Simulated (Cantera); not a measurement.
A Cantera script and what it prints.

```python
import numpy as np
import cantera as ct

gas_names = [...]  # 136 gases of nasa_gas.yaml made of C, H, N, O
cond_names = """
    C(gr) C6H6(L) C7H8(L) C8H18(L),n-octa H2O(s) H2O(L)
""".split()


# ... load() reads the species with a 1 bar reference pressure and builds the phases ...
atoms = {
    'CH3OH': {'C': 1, 'H': 4, 'O': 1},
    'NH3': {'N': 1, 'H': 3},
    'H2': {'H': 2},
}
top_T = {'C(gr)': 4500}  # K; cautious upper limits of use, not melting points


# ... equilibrate(T, P, feed) seeds the gas with the atoms and calls Mixture.equilibrate('TP', solver="vcs", rtol=1e-11, max_steps=5000) ...
results = []
feed = {'CH3OH': 1, 'NH3': 2.7, 'H2': 14}  # mol
T = 2823.15  # K
P = 4300  # Pa
mix = equilibrate(T, P, feed)
results.append((T, P, feed, dict(zip(mix.species_names, mix.species_moles))))
print(gas.report(threshold=0.0001))
for i in range(1, mix.n_phases):
    print(f"{mix.phase(i).name:16s} {mix.phase_moles(i):12.5e} mol")
```

Output:

```
       temperature   2823.2 K
          pressure   4300 Pa
           density   0.00072678 kg/m^3
  mean mol. weight   3.9674 kg/kmol
   phase of matter   gas

                          1 kg             1 kmol
                     ---------------   ---------------
          enthalpy          3.53e+07        1.4005e+08  J
   internal energy        2.9383e+07        1.1657e+08  J
           entropy             57414        2.2778e+05  J/K
    Gibbs function       -1.2679e+08       -5.0301e+08  J
 heat capacity c_p            7931.9             31469  J/K
 heat capacity c_v            5836.2             23154  J/K

                      mass frac. Y      mole frac. X     chem. pot. / RT
                     ---------------   ---------------   ---------------
                CO           0.26348          0.037319           -40.074
                 H          0.083133            0.3272           -12.158
                H2           0.29729           0.58504           -24.316
                N2           0.35585          0.050396           -34.291
     [ +132 minor]        0.00025083          4.62e-05

C(gr)             0.00000e+00 mol
```

These are equilibrium values from Cantera (NASA tables, ideal gas, pure condensed phases), not measurements of a reactor.
